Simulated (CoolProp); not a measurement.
A single-stage vapour-compression cycle with CHF3 (R23): evaporating at 207.15 K (dew point), condensing at 275.15 K (bubble point), superheat 0 K, subcooling 2 K, compressor efficiency 0.7, no pressure losses. Each further row changes one setting.

Computed with CoolProp (reference Helmholtz-energy equation of state, Penoncello 2003).

| case | cooling COP | pressure ratio | discharge temperature (K) | refrigerating effect (kJ/kg) | volumetric capacity (kJ/m³) |
|---|---|---|---|---|---|
| as stated | 1.36 | 11.2 | 357.3 | 130 | 1350 |
| evaporating temperature 212.15 K | 1.55 | 8.83 | 348.0 | 132 | 1710 |
| condensing temperature 270.15 K | 1.55 | 9.75 | 347.9 | 139 | 1440 |
| subcooling 7 K | 1.45 | 11.2 | 357.3 | 139 | 1440 |
| superheat 10 K | 1.35 | 11.2 | 371.7 | 138 | 1340 |
| compressor efficiency 0.6 | 1.17 | 11.2 | 374.3 | 130 | 1350 |
